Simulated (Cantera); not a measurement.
What does this Cantera script print?

```python
import numpy as np
import cantera as ct

gas_names = """
    F FO FO2 F2 F2O FS2F,fluorodisu H HF HOF HO2 HSO3F H2 H2F2 H2O H2O2 H2S H2SO4 H3F3 H4F4 H5F5 H6F6
    H7F7 O OH O2 O3 S SF SF2 SF3 SF4 SF5 SF6 SH SO SOF2 SO2 SO2F2 SO3 S2 S2F2,thiothiony S2O S8
""".split()
cond_names = """
    H2O(s) H2O(L) H2SO4(L) S(cr1) S(cr2) S(L)
""".split()


def load(file, names, dense=False):
    # The tables refer to 1 bar. Condensed volumes are neglected.
    table = {s.name: s for s in ct.Species.list_from_file(file)}
    out = []
    for n in names:
        d = dict(table[n].input_data)
        d["thermo"] = dict(d["thermo"], **{"reference-pressure": 1e5})
        if dense:
            d["equation-of-state"] = {"model": "constant-volume", "density": "1e6 g/cm^3"}
        out.append(ct.Species.from_dict(d))
    return out


gas = ct.Solution(thermo="ideal-gas", species=load("nasa_gas.yaml", gas_names))
cond = {s.name: ct.Solution(thermo="fixed-stoichiometry", species=[s], name=s.name)
        for s in load("nasa_condensed.yaml", cond_names, dense=True)}
atoms = {
    'HF': {'H': 1, 'F': 1},
    'SO2': {'S': 1, 'O': 2},
    'O2': {'O': 2},
}
top_T = {}  # K; cautious upper limits of use, not melting points


def equilibrate(T, P, feed):
    n = {}
    for name, mol in feed.items():
        for a, k in atoms[name].items():
            n[a] = n.get(a, 0.0) + k * mol
    gas.TPX = T, P, n
    mass = sum(n.values()) * gas.mean_molecular_weight
    gas.equilibrate("TP")
    valid = [c for c in cond.values() if c.min_temp <= T <= top_T.get(c.name, c.max_temp)]
    mix = ct.Mixture([(gas, mass / gas.mean_molecular_weight)] + [(c, 0.0) for c in valid])
    mix.T, mix.P = T, P
    mix.equilibrate("TP", solver="vcs", rtol=1e-11, max_steps=5000)
    return mix


results = []
feed = {'HF': 1, 'SO2': 0.16, 'O2': 0.064}  # mol
T = 2598.15  # K
P = 8900000  # Pa
mix = equilibrate(T, P, feed)
results.append((T, P, feed, dict(zip(mix.species_names, mix.species_moles))))
print(gas.report(threshold=0.001))
for i in range(1, mix.n_phases):
    print(f"{mix.phase(i).name:16s} {mix.phase_moles(i):12.5e} mol")
```

Output:

```
       temperature   2598.2 K
          pressure   8.9e+06 Pa
           density   10.864 kg/m^3
  mean mol. weight   26.369 kg/kmol
   phase of matter   gas

                          1 kg             1 kmol
                     ---------------   ---------------
          enthalpy       -6.7942e+06       -1.7916e+08  J
   internal energy       -7.6134e+06       -2.0076e+08  J
           entropy              8573        2.2607e+05  J/K
    Gibbs function       -2.9068e+07       -7.6651e+08  J
 heat capacity c_p            1470.5             38776  J/K
 heat capacity c_v            1155.2             30462  J/K

                      mass frac. Y      mole frac. X     chem. pot. / RT
                     ---------------   ---------------   ---------------
                 F         0.0024261         0.0033673           -19.977
                HF           0.61604           0.81197           -33.857
               H2O         0.0010489         0.0015354           -41.867
                O2          0.061947           0.05105           -28.214
               SO2           0.31447           0.12945           -48.785
     [  +38 minor]          0.004067         0.0026272

S(L)              0.00000e+00 mol
```

These are equilibrium values from Cantera (NASA tables, ideal gas, pure condensed phases), not measurements of a reactor. The ideal-gas law is rough above about 30 bar. The tables' values for SOF2 are old estimates; treat these amounts as uncertain.
